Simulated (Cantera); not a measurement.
A closed system holds: 1 mol Si3N4, a varied amount of N2O, 740 mol H2, at 1330 Pa.

Equilibrium computed with Cantera from the NASA thermochemical tables; the gas is ideal and each condensed phase is pure. Candidate condensed phases: H2O, Si, SiO2, Si2N2O, Si3N4; 35 gas species. Mutual solubility and eutectic melting of coexisting phases are not modelled. The tables hold silica as quartz up to 1696 K and as liquid above; real silica turns to tridymite and cristobalite and melts near 1996 K. Rates play no part.

Problem. What condenses at these points (T in K, n(N2O) in mol): (1273, 1.6); (1173, 0.46); (1473, 1.6); (1373, 0.85); (1173, 0.04); (1573, 1.6); (1673, 0.14)?

Solution. 
```json
[
 {"T (K)": "1273", "n(N2O) in mol": "1.6", "condensed phases": "SiO2 + Si2N2O", "Si condensed (%)": "99.9"},
 {"T (K)": "1173", "n(N2O) in mol": "0.46", "condensed phases": "Si2N2O + Si3N4", "Si condensed (%)": "100.0"},
 {"T (K)": "1473", "n(N2O) in mol": "1.6", "condensed phases": "Si2N2O", "Si condensed (%)": "93.3"},
 {"T (K)": "1373", "n(N2O) in mol": "0.85", "condensed phases": "Si2N2O + Si3N4", "Si condensed (%)": "100.0"},
 {"T (K)": "1173", "n(N2O) in mol": "0.04", "condensed phases": "Si2N2O + Si3N4", "Si condensed (%)": "100.0"},
 {"T (K)": "1573", "n(N2O) in mol": "1.6", "condensed phases": "Si + Si2N2O", "Si condensed (%)": "68.8"},
 {"T (K)": "1673", "n(N2O) in mol": "0.14", "condensed phases": "Si", "Si condensed (%)": "94.1"}
]
```
